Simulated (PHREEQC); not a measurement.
PHREEQC input (Pitzer model, pitzer.dat):

```
SOLUTION 1
  temp 35
  units mol/kgw
  pH 7 charge
  Br 1.1
  Li 1.29
  S(6) 0.36
  K 0.72
  Cl 0.19
END
```

Output (species under 1e-10 mol/kgw left out):

```
Initial solution 1.

-----------------------------Solution composition------------------------------

	Elements           Molality       Moles

	Br                1.100e+00   1.100e+00
	Cl                1.900e-01   1.900e-01
	K                 7.200e-01   7.200e-01
	Li                1.290e+00   1.290e+00
	S(6)              3.600e-01   3.600e-01

----------------------------Description of solution----------------------------

                                       pH  =   7.032      Charge balance
                                       pe  =   4.000
    Specific Conductance (µS/cm,  35°C)  = 140792
                        Density (g/cm³)  =   1.10660
                               Volume (L)  =   1.05397
                        Activity of water  =   0.937
                 Ionic strength (mol/kgw)  =   2.370e+00
                       Mass of water (kg)  =   1.000e+00
                 Total alkalinity (eq/kg)  =   2.198e-14
                       Temperature (°C)  =  35.00
                  Electrical balance (eq)  =   1.125e-11
 Percent error, 100*(Cat-|An|)/(Cat+|An|)  =   0.00
                               Iterations  =  10
                         Gamma iterations  =   4
                      Osmotic coefficient  =   0.97987
                         Density of water  =   0.99403
                                  Total H  = 1.110124e+02
                                  Total O  = 5.694622e+01

----------------------------Distribution of species----------------------------

                                                    MacInnes  MacInnes
                                MacInnes       Log       Log       Log    mole V
   Species          Molality    Activity  Molality  Activity     Gamma  cm³/mol

   OH-             6.064e-07   2.112e-07    -6.217    -6.675    -0.458      0.30
   H+              9.688e-08   9.280e-08    -7.014    -7.032    -0.019      0.00
   H2O             5.551e+01   9.374e-01     1.744    -0.028     0.000     18.12
Br            1.100e+00
   Br-             1.100e+00   6.618e-01     0.041    -0.179    -0.221     26.23
Cl            1.900e-01
   Cl-             1.900e-01   1.096e-01    -0.721    -0.960    -0.239     19.63
K             7.200e-01
   K+              7.200e-01   4.854e-01    -0.143    -0.314    -0.171     10.70
Li            1.290e+00
   Li+             1.290e+00   1.332e+00     0.111     0.124     0.014     -0.34
S(6)          3.600e-01
   SO4-2           3.600e-01   1.298e-02    -0.444    -1.887    -1.443     22.52
   HSO4-           5.096e-07   1.522e-07    -6.293    -6.818    -0.525     42.11

------------------------------Saturation indices-------------------------------

  Phase               SI** log IAP   log K(308 K,   1 atm)

  Arcanite         -0.75     -2.51   -1.76  K2SO4
  H2O(g)           -1.28     -0.03    1.26  H2O
  Misenite        -47.11    -57.91  -10.81  K8H6(SO4)7
  Sylvite          -2.27     -1.27    1.00  KCl

**For a gas, SI = log10(fugacity). Fugacity = pressure * phi / 1 atm.
  For ideal gases, phi = 1.
```

This is a speciation only: nothing precipitates in the calculation. Rows of some solids may be left out of the saturation table. The pe isn't typed and stays at its default of 4, so the indices of metals, sulfur and redox gases mean little. Solids whose constants lack an enthalpy keep their 25 °C log K in the table.
